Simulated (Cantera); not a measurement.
A Cantera script and what it prints.

```python
import numpy as np
import cantera as ct

gas_names = [...]  # 169 gases of nasa_gas.yaml made of C, H, N, O
cond_names = """
    C(gr) C6H6(L) C7H8(L) C8H18(L),n-octa H2O(s) H2O(L)
""".split()


# ... load() reads the species with a 1 bar reference pressure and builds the phases ...
atoms = {
    'CO': {'C': 1, 'O': 1},
    'NH3': {'N': 1, 'H': 3},
    'H2': {'H': 2},
}
top_T = {'C(gr)': 4500}  # K; cautious upper limits of use, not melting points


# ... equilibrate(T, P, feed) seeds the gas with the atoms and calls Mixture.equilibrate('TP', solver="vcs", rtol=1e-11, max_steps=5000) ...
results = []
feed = {'CO': 1, 'NH3': 0.38, 'H2': 1.2}  # mol
P = 200000  # Pa
for T in [2500, 3000, 3500, 4000, 4500, 5000]:
    mix = equilibrate(T, P, feed)
    results.append((T, P, feed, dict(zip(mix.species_names, mix.species_moles))))
    x = sorted(zip(gas.X, gas.species_names), reverse=True)
    print(f"T = {T:g} K  P = {P:g} Pa  gas = {mix.phase_moles(0):.4g} mol")
    print("   x: " + "  ".join(f"{s} {v:.3e}" for v, s in x if v > 0.0001))
    print("   condensed (mol): " + ("  ".join(f"{mix.phase(i).name} {mix.phase_moles(i):.4g}"
          for i in range(1, mix.n_phases) if mix.phase_moles(i) > 1e-12) or "none"))
```

It prints:

```
T = 2500 K  P = 200000 Pa  gas = 2.979 mol
   x: H2 5.868e-01  CO 3.352e-01  N2 6.358e-02  H 1.362e-02  H2O 3.708e-04  HCN 3.527e-04
   condensed (mol): none
T = 3000 K  P = 200000 Pa  gas = 3.084 mol
   x: H2 5.325e-01  CO 3.238e-01  H 8.148e-02  N2 6.140e-02  H2O 3.437e-04  HCN 3.190e-04
   condensed (mol): none
T = 3500 K  P = 200000 Pa  gas = 3.402 mol
   x: H2 3.895e-01  CO 2.935e-01  H 2.606e-01  N2 5.564e-02  HCN 2.575e-04  H2O 2.378e-04
   condensed (mol): none
T = 4000 K  P = 200000 Pa  gas = 3.949 mol
   x: H 5.008e-01  CO 2.527e-01  H2 1.974e-01  N2 4.777e-02  N 2.743e-04  O 2.005e-04  HCN 1.935e-04  OH 1.407e-04  CN 1.026e-04
   condensed (mol): none
T = 4500 K  P = 200000 Pa  gas = 4.416 mol
   x: H 6.568e-01  CO 2.253e-01  H2 7.216e-02  N2 4.210e-02  N 1.306e-03  O 9.190e-04  C 6.690e-04  CN 2.949e-04  OH 1.845e-04  HCN 1.224e-04
   condensed (mol): none
T = 5000 K  P = 200000 Pa  gas = 4.641 mol
   x: H 7.132e-01  CO 2.116e-01  N2 3.822e-02  H2 2.459e-02  N 4.583e-03  O 3.582e-03  C 3.102e-03  CN 6.231e-04  OH 2.301e-04
   condensed (mol): none
```

Equilibrium computed with Cantera from the NASA thermochemical tables; the gas is ideal and each condensed phase is pure.
